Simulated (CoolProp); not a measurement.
A single-stage vapour-compression cycle with the fluid: evaporating at 267.15 K (dew point), condensing at 330.15 K (bubble point), superheat 2 K, subcooling 8 K, compressor efficiency 0.9, no pressure losses. The same conditions are run with several fluids, on thermodynamics alone (safety and materials aside).

The numbers come from the reference Helmholtz-energy equation of state of each fluid (isobutene: Lemmon 2005; isopentane: Lemmon 2006; carbonyl sulfide: Lemmon 2006; R236FA: Pan 2012; R141b: Lemmon 2006; n-perfluoropentane: Gao 2022) in CoolProp.

Task: Rank isobutene, isopentane, carbonyl sulfide, R236FA, R141b, n-perfluoropentane by cooling COP, highest first.

Result: R141b (3.25), isopentane (3.06), isobutene (3.04), carbonyl sulfide (2.96), R236FA (2.81), n-perfluoropentane (2.35)

| fluid | pressure ratio | discharge temperature (K) | refrigerating effect (kJ/kg) | volumetric capacity (kJ/m³) |
|---|---|---|---|---|
| isobutene | 6.89 | 335.3 | 263 | 727 |
| isopentane | 9.50 | 330.1 | 246 | 214 |
| carbonyl sulfide | 4.85 | 385.2 | 202 | 3230 |
| R236FA | 8.43 | 330.2 | 95.2 | 563 |
| R141b | 10.6 | 345.7 | 178 | 200 |
| n-perfluoropentane | 11.3 | 330.2 | 44.5 | 131 |

The compression ends wet for: isopentane; R236FA; n-perfluoropentane.
